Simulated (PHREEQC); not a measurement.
PHREEQC input (ion-association model, wateq4f.dat):

```
SOLUTION 1
  temp 77
  units mol/kgw
  pH 7 charge
  F 0.18
  S(6) 0.00023
  Cu(2) 0.00023
  Cl 0.018
  K 0.018
END
```

Output (species under 1e-08 mol/kgw left out):

```
Initial solution 1.

-----------------------------Solution composition------------------------------

	Elements           Molality       Moles

	Cl                1.800e-02   1.800e-02
	Cu(2)             2.300e-04   2.300e-04
	F                 1.800e-01   1.800e-01
	K                 1.800e-02   1.800e-02
	S(6)              2.300e-04   2.300e-04

----------------------------Description of solution----------------------------

                                       pH  =   2.103      Charge balance
                                       pe  =   4.000
                        Activity of water  =   0.996
                 Ionic strength (mol/kgw)  =   2.776e-02
                       Mass of water (kg)  =   1.000e+00
                 Total alkalinity (eq/kg)  =  -1.800e-01
                       Temperature (°C)  =  77.00
                  Electrical balance (eq)  =   1.231e-11
 Percent error, 100*(Cat-|An|)/(Cat+|An|)  =   0.00
                               Iterations  =   9
                                  Total H  = 1.111924e+02
                                  Total O  = 5.550714e+01

----------------------------Distribution of species----------------------------

                                               Log       Log       Log    mole V
   Species          Molality    Activity  Molality  Activity     Gamma  cm³/mol

   H+              9.108e-03   7.883e-03    -2.041    -2.103    -0.063      0.00
   H2O             5.551e+01   9.964e-01     1.744    -0.002     0.000     18.50
Cl            1.800e-02
   Cl-             1.796e-02   1.499e-02    -1.746    -1.824    -0.079     (0)
   CuCl+           3.868e-05   3.238e-05    -4.413    -4.490    -0.077     (0)
   CuCl2           4.181e-07   4.207e-07    -6.379    -6.376     0.003     (0)
Cu(2)         2.300e-04
   Cu+2            1.760e-04   9.182e-05    -3.754    -4.037    -0.283     (0)
   CuCl+           3.868e-05   3.238e-05    -4.413    -4.490    -0.077     (0)
   CuF+            1.387e-05   1.164e-05    -4.858    -4.934    -0.076     (0)
   CuSO4           1.020e-06   1.027e-06    -5.991    -5.989     0.003     (0)
   CuCl2           4.181e-07   4.207e-07    -6.379    -6.376     0.003     (0)
F             1.800e-01
   HF              1.515e-01   1.525e-01    -0.820    -0.817     0.003     (0)
   H2F2            7.796e-03   7.846e-03    -2.108    -2.105     0.003     (0)
   F-              5.566e-03   4.641e-03    -2.254    -2.333    -0.079     (0)
   HF2-            3.666e-03   3.057e-03    -2.436    -2.515    -0.079     (0)
   CuF+            1.387e-05   1.164e-05    -4.858    -4.934    -0.076     (0)
K             1.800e-02
   K+              1.799e-02   1.501e-02    -1.745    -1.824    -0.079     (0)
   KSO4-           1.089e-05   9.212e-06    -4.963    -5.036    -0.072     (0)
S(6)          2.300e-04
   HSO4-           1.383e-04   1.163e-04    -3.859    -3.934    -0.075     (0)
   SO4-2           7.975e-05   4.033e-05    -4.098    -4.394    -0.296     (0)
   KSO4-           1.089e-05   9.212e-06    -4.963    -5.036    -0.072     (0)
   CuSO4           1.020e-06   1.027e-06    -5.991    -5.989     0.003     (0)

------------------------------Saturation indices-------------------------------

  Phase               SI** log IAP   log K(350 K,   1 atm)

  Antlerite       -16.39     -8.10    8.29  Cu3(OH)4SO4
  Atacamite        -8.90     -3.59    5.31  Cu2(OH)3Cl
  Brochantite     -23.27     -7.93   15.34  Cu4(OH)6SO4
  Chalcanthite     -5.96     -8.44   -2.48  CuSO4:5H2O
  Cu(OH)2          -6.81      0.17    6.98  Cu(OH)2
  CuF2             -6.63     -8.70   -2.07  CuF2
  CuF2:2H2O        -3.76     -8.71   -4.95  CuF2:2H2O
  CuOCuSO4        -15.92     -8.26    7.66  CuO:CuSO4
  CuSO4            -9.47     -8.43    1.04  CuSO4
  H2(g)           -12.21    -15.55   -3.34  H2
  H2O(g)           -0.37     -0.00    0.36  H2O
  Langite         -20.41     -7.93   12.48  Cu4(OH)6SO4:H2O
  Melanothallite  -10.07     -7.69    2.39  CuCl2
  O2(g)           -43.90    -47.00   -3.10  O2
  Tenorite         -5.79      0.17    5.96  CuO

**For a gas, SI = log10(fugacity). Fugacity = pressure * phi / 1 atm.
  For ideal gases, phi = 1.
```

Precipitation was switched off in this run. Species that the database lacks are ignored. wateq4f.dat counts part of the HF as a dimer, H2F2, which phreeqc.dat doesn't know; its constant is uncertain. Away from 25 °C the constants follow the database's enthalpies or fits; those with neither stay at their 25 °C values. Rows of some solids may be left out of the saturation table. The pe isn't typed and stays at its default of 4, so the indices of metals, sulfur and redox gases mean little. Solids whose constants lack an enthalpy keep their 25 °C log K in the table.
